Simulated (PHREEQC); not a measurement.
Solution A (0.23 mol H3PO4, 0.00077 mol KH2PO4 and 0.0019 mol NH4HF2 per kg of water) is mixed with solution B (0.0023 mol/kgw HF, 0.22 mol/kgw (CH3)4NF and 0.0022 mol/kgw H3PO4) at 25 °C; shares are by mass of water, 1 kg in all. O2 is buffered at 0.21 atm. CO2 from the air is kept out. Precipitation was switched off in this run.

Equilibrium calculation in PHREEQC: ion-association model, wateq4f.dat.

```csv
share of solution B,pH,F- (mol/kgw),H3PO4 (mol/kgw),H2PO4- (mol/kgw)
0,1.45,8.49e-5,0.187,0.0436
0.1,1.61,0.000752,?,0.0525
0.2,1.79,0.00196,?,0.0633
0.3,2.00,0.00433,0.0874,0.0748
0.4,2.25,0.00934,?,0.0849
0.5,2.56,0.0206,0.0274,0.0891
0.6,2.91,0.0426,0.0112,0.0825
0.7,3.25,0.0755,0.00402,0.0667
0.8,3.61,0.116,0.00123,0.0467
0.9,4.03,0.163,0.000243,?
1,4.95,0.216,2.50e-6,0.00217
```

Problem. Fill in the missing entries.

Solution. 
- 0.1, H3PO4 (mol/kgw): 0.155
- 0.2, H3PO4 (mol/kgw): 0.122
- 0.4, H3PO4 (mol/kgw): 0.0544
- 0.9, H2PO4- (mol/kgw): 0.0248

Species that the database lacks are ignored. (CH3)4N+ isn't in the database: it is added as a free cation with an ion size of 4 Å. wateq4f.dat counts part of the HF as a dimer, H2F2, which phreeqc.dat doesn't know; its constant is uncertain. H3PO4, which wateq4f.dat lacks, is added to it with the constant of phreeqc.dat.
